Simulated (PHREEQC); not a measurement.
Part of a PHREEQC output (ion-association model, wateq4f.dat) (species under 1e-09 mol/kgw left out):

```
Initial solution 1.

-----------------------------Solution composition------------------------------

	Elements           Molality       Moles

	Ag                1.100e-04   1.100e-04
	Cd                2.300e-01   2.300e-01
	F                 1.100e-04   1.100e-04
	Fe(3)             4.100e-03   4.100e-03
	N(5)              4.835e-01   4.835e-01
	Pb                5.600e-03   5.600e-03

----------------------------Description of solution----------------------------

                                       pH  =   2.677      Charge balance
                                       pe  =   4.000
                        Activity of water  =   0.989
                 Ionic strength (mol/kgw)  =   6.250e-01
                       Mass of water (kg)  =   1.000e+00
                 Total alkalinity (eq/kg)  =  -8.200e-03
                       Temperature (°C)  =  25.00
                  Electrical balance (eq)  =   2.725e-15
 Percent error, 100*(Cat-|An|)/(Cat+|An|)  =   0.00
                               Iterations  =  12
                                  Total H  = 1.110180e+02
                                  Total O  = 5.695949e+01

----------------------------Distribution of species----------------------------

                                               Log       Log       Log    mole V
   Species          Molality    Activity  Molality  Activity     Gamma  cm³/mol

   H+              2.776e-03   2.102e-03    -2.557    -2.677    -0.121      0.00
   H2O             5.551e+01   9.885e-01     1.744    -0.005     0.000     18.07
Ag            1.100e-04
   Ag+             1.014e-04   7.527e-05    -3.994    -4.123    -0.130     (0)
   AgNO3           8.573e-06   9.899e-06    -5.067    -5.004     0.062     (0)
Cd            2.300e-01
   Cd+2            1.821e-01   5.521e-02    -0.740    -1.258    -0.518     (0)
   CdNO3+          4.793e-02   3.557e-02    -1.319    -1.449    -0.130     (0)
   CdF+            1.162e-07   8.623e-08    -6.935    -7.064    -0.130     (0)
   Cd2OH+3         8.558e-09   5.839e-10    -8.068    -9.234    -1.166     (0)
   CdOH+           2.910e-09   2.159e-09    -8.536    -8.666    -0.130     (0)
F             1.100e-04
   FeF+2           1.090e-04   2.167e-05    -3.962    -4.664    -0.702     (0)
   HF              3.387e-07   3.911e-07    -6.470    -6.408     0.062     (0)
   F-              2.018e-07   1.241e-07    -6.695    -6.906    -0.211     (0)
   FeF2+           1.603e-07   1.070e-07    -6.795    -6.971    -0.175     (0)
   CdF+            1.162e-07   8.623e-08    -6.935    -7.064    -0.130     (0)
   PbF+            1.980e-09   1.469e-09    -8.703    -8.833    -0.130     (0)
Fe(3)         4.100e-03
   FeOH+2          1.683e-03   3.346e-04    -2.774    -3.476    -0.702     (0)
   Fe+3            1.348e-03   1.102e-04    -2.870    -3.958    -1.087     (0)
   Fe2(OH)2+4      3.564e-04   3.013e-06    -3.448    -5.521    -2.073     (0)
   FeF+2           1.090e-04   2.167e-05    -3.962    -4.664    -0.702     (0)
   Fe(OH)2+        7.667e-05   5.210e-05    -4.115    -4.283    -0.168     (0)
   Fe3(OH)4+5      5.685e-05   3.279e-08    -4.245    -7.484    -3.239     (0)
   FeF2+           1.603e-07   1.070e-07    -6.795    -6.971    -0.175     (0)
   Fe(OH)3         2.733e-09   3.156e-09    -8.563    -8.501     0.062     (0)
N(5)          4.835e-01
   NO3-            4.322e-01   2.565e-01    -0.364    -0.591    -0.227     (0)
   CdNO3+          4.793e-02   3.557e-02    -1.319    -1.449    -0.130     (0)
   PbNO3+          3.404e-03   2.526e-03    -2.468    -2.598    -0.130     (0)
   AgNO3           8.573e-06   9.899e-06    -5.067    -5.004     0.062     (0)
Pb            5.600e-03
   PbNO3+          3.404e-03   2.526e-03    -2.468    -2.598    -0.130     (0)
   Pb+2            2.196e-03   6.659e-04    -2.658    -3.177    -0.518     (0)
   PbOH+           8.228e-09   6.106e-09    -8.085    -8.214    -0.130     (0)
   PbF+            1.980e-09   1.469e-09    -8.703    -8.833    -0.130     (0)
   Pb2OH+3         1.334e-09   9.102e-11    -8.875   -10.041    -1.166     (0)

------------------------------Saturation indices-------------------------------

  Phase               SI** log IAP   log K(298 K,   1 atm)

  Ag2O            -15.48     -2.90   12.58  Ag2O
  AgF:4H2O        -11.60    -11.05    0.55  AgF:4H2O
  AgMetal           5.39     -8.12  -13.51  Ag
  Cd(gamma)       -22.85     -9.26   13.59  Cd
  Cd(OH)2          -9.56      4.09   13.65  Cd(OH)2
  Cd(OH)2(a)       -9.64      4.09   13.73  Cd(OH)2
  CdF2            -12.09    -15.07   -2.98  CdF2
  CdMetal         -22.75     -9.26   13.49  Cd
  Fe(OH)3(a)       -0.83      4.06    4.89  Fe(OH)3
  Goethite          5.06      4.06   -1.00  FeOOH
  H2(g)           -13.35    -16.50   -3.15  H2
  H2O(g)           -1.52     -0.01    1.51  H2O
  Hematite         12.14      8.13   -4.01  Fe2O3
  Litharge        -10.55      2.17   12.72  PbO
  Maghemite         1.75      8.13    6.39  Fe2O3
  Massicot        -10.74      2.17   12.91  PbO
  Minium          -53.82     19.87   73.69  Pb3O4
  Monteponite      -9.68      4.09   13.77  CdO
  O2(g)           -56.49    -59.38   -2.89  O2
  Pb(OH)2          -5.98      2.17    8.15  Pb(OH)2
  Pb2O(OH)2       -21.86      4.34   26.20  PbO:Pb(OH)2
  Pb2O3           -43.34     17.70   61.04  Pb2O3
  PbF2             -9.55    -16.99   -7.44  PbF2
  PbMetal         -15.45    -11.18    4.27  Pb
  PbO:0.3H2O      -10.81      2.17   12.98  PbO:0.33H2O
  Plattnerite     -33.78     15.52   49.30  PbO2

**For a gas, SI = log10(fugacity). Fugacity = pressure * phi / 1 atm.
  For ideal gases, phi = 1.
```

### Question
What share of the Ag does its main species hold, and what mean charge does dissolved Ag carry?

### Answer
Ag+ holds 92 % of the Ag; over all its species the charge per Ag is 0.92.

Precipitation was switched off in this run. Saturation is exceeded, for instance for Hematite (slow to form), Goethite (slow to form); the values hold only as long as no solid forms. Species that the database lacks are ignored. Fluoro complexes past AlF4- and FeF3 are missing from the database. Rows of some solids may be left out of the saturation table. The pe isn't typed and stays at its default of 4, so the indices of metals, sulfur and redox gases mean little.
